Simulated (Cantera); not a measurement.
What does this Cantera script print?

```python
import numpy as np
import cantera as ct

gas = ct.Solution("gri30.yaml")
gas.TPX = 1348, 74000, {'C2H4': 1, 'O2': 3.06, 'N2': 11.5}
reactor = ct.IdealGasConstPressureReactor(gas, energy="on", clone=False)
net = ct.ReactorNet([reactor])
net.rtol, net.atol = 1e-08, 1e-16
show = ['C2H4', 'O2', 'NO', 'N2O', 'C2H2', 'HCO']
times = np.geomspace(2e-06, 6, 12)

steps = ct.SolutionArray(gas, extra=["t"])
rows = []
print(f"{'t/s':>10s}{'T/K':>9s}{'P/Pa':>11s}" + "".join(f"{s:>11s}" for s in show))
for t in times:
    while net.time < t:
        t_next = net.step()
        steps.append(gas.state, t=t_next)
    rows.append([np.interp(t, steps.t, y) for y in (steps.T, steps.P, *steps(*show).X.T)])
    print(f"{t:10.3e}{rows[-1][0]:9.1f}{rows[-1][1]:11.4g}" + "".join(f"{x:11.3e}" for x in rows[-1][2:]))
rate = np.gradient(steps.T, steps.t)
print("integrator steps:", len(steps.t))
if steps.T.max() > steps.T[0] + 200:
    print(f"time of steepest temperature rise: {steps.t[rate.argmax()]:.4e} s")
gas.TPX = 1348, 74000, {'C2H4': 1, 'O2': 3.06, 'N2': 11.5}
gas.equilibrate("HP")
print(f"equilibrium (HP): T = {gas.T:.1f} K  " + "  ".join(f"{s} {gas[s].X[0]:.3e}" for s in show))
```

It prints:

```
       t/s      T/K       P/Pa       C2H4         O2         NO        N2O       C2H2        HCO
 2.000e-06   1348.0    7.4e+04  6.427e-02  1.967e-01  4.745e-21  1.889e-15  6.010e-08  2.481e-12
 7.760e-06   1348.0    7.4e+04  6.427e-02  1.967e-01  1.182e-19  7.478e-15  2.332e-07  1.597e-11
 3.011e-05   1348.0    7.4e+04  6.427e-02  1.967e-01  1.813e-17  6.887e-14  9.130e-07  1.347e-09
 1.168e-04   2357.7    7.4e+04  1.511e-22  3.908e-02  4.289e-05  1.086e-07  8.082e-18  1.019e-07
 4.533e-04   2645.2    7.4e+04  2.354e-24  3.195e-02  1.000e-03  2.619e-07  6.648e-19  4.475e-08
 1.759e-03   2739.2    7.4e+04  4.017e-24  2.769e-02  5.686e-03  4.414e-07  1.463e-18  3.518e-08
 6.823e-03   2733.4    7.4e+04  4.312e-24  2.572e-02  1.072e-02  4.945e-07  1.518e-18  3.492e-08
 2.647e-02   2733.0    7.4e+04  4.330e-24  2.560e-02  1.102e-02  4.986e-07  1.521e-18  3.490e-08
 1.027e-01   2733.0    7.4e+04  4.330e-24  2.560e-02  1.102e-02  4.986e-07  1.521e-18  3.490e-08
 3.986e-01   2733.0    7.4e+04  4.330e-24  2.560e-02  1.102e-02  4.986e-07  1.521e-18  3.490e-08
 1.546e+00   2733.0    7.4e+04  4.330e-24  2.560e-02  1.102e-02  4.986e-07  1.521e-18  3.490e-08
 6.000e+00   2733.0    7.4e+04  4.330e-24  2.560e-02  1.102e-02  4.986e-07  1.521e-18  3.490e-08
integrator steps: 1692
time of steepest temperature rise: 9.8260e-05 s
equilibrium (HP): T = 2733.0 K  C2H4 4.824e-24  O2 2.560e-02  NO 1.102e-02  N2O 4.986e-07  C2H2 1.608e-18  HCO 3.490e-08
```

Model: GRI-Mech 3.0 (53 species, 325 reactions), integrated in Cantera. GRI-Mech 3.0 was tuned for natural gas; its chemistry of ethylene as a main component is partial and can be far from experiment.
